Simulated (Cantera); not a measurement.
Reactions in the system C-Cl-Pb

Cantera with NASA thermochemical tables; ideal gases at 1 bar, condensed phases pure. Values are per mole of reaction as written; species without (g) are pure solids or liquids, kept so even where they would boil at 1 bar.

CCl4(g) + 2 Pb ⇌ 2 PbCl2 + C

| T (K) | ΔH° (kJ) | ΔS° (J/K) | ΔG° (kJ) | log10 K | condensed phases |
|---|---|---|---|---|---|
| 300 | -623.0 | -161.8 | -574.4 | 100.02 | Pb(s), PbCl2(s), C(graphite) |
| 623 | -624.1 | -158.8 | -525.2 | 44.03 | Pb(l), PbCl2(s), C(graphite) |
| 723 | -620.9 | -154.1 | -509.6 | 36.81 | Pb(l), PbCl2(s), C(graphite) |
| 823 | -571.4 | -90.1 | -497.2 | 31.56 | Pb(l), PbCl2(l), C(graphite) |
| 923 | -563.3 | -80.9 | -488.7 | 27.66 | Pb(l), PbCl2(l), C(graphite) |
| 1023 | -555.2 | -72.6 | -481.0 | 24.56 | Pb(l), PbCl2(l), C(graphite) |
| 1123 | -547.1 | -64.9 | -474.1 | 22.05 | Pb(l), PbCl2(l), C(graphite) |

2 Pb(g) + CCl4(g) ⇌ 2 PbCl2 + C

```csv
T (K),ΔH° (kJ),ΔS° (J/K),ΔG° (kJ),log10 K,condensed phases
300,-1013.4,-382.9,-898.5,156.44,"PbCl2(s), C(graphite)"
623,-999.9,-353.0,-780.0,65.40,"PbCl2(s), C(graphite)"
723,-994.8,-345.4,-745.1,53.83,"PbCl2(s), C(graphite)"
823,-943.4,-279.0,-713.8,45.30,"PbCl2(l), C(graphite)"
923,-933.6,-267.8,-686.4,38.85,"PbCl2(l), C(graphite)"
1023,-923.8,-257.6,-660.2,33.71,"PbCl2(l), C(graphite)"
1123,-913.9,-248.5,-634.9,29.53,"PbCl2(l), C(graphite)"
```
